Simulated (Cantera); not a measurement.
An isothermal, constant-pressure homogeneous reactor starts with 0.555 % C2H6, 0.297 % O2, 99.1 % N2, equivalence ratio 6.5, at 1000 K and 1.00 bar.

Model: GRI-Mech 3.0 (53 species, 325 reactions), integrated in Cantera. GRI-Mech 3.0 stops at C3 and has no aromatics, soot or wall deposition, so with more carbon than oxygen in the feed, carbon stays in small species such as C2H2 where larger ones or solid carbon would form.

One state of this run: x C2H6 = 0.000205; x O2 = 3.82e-5; x CH2O = 1.01e-5; x N2O = 1.41e-9; x H2O2 = 3.81e-9; x O = 1.19e-10. x: mole fraction; the columns are a selection and need not sum to one.

Task: Which value of t (s) does it belong to?
A) 1.98
B) 0.0195
C) 0.0911
D) 0.424

Result: A, 1.98
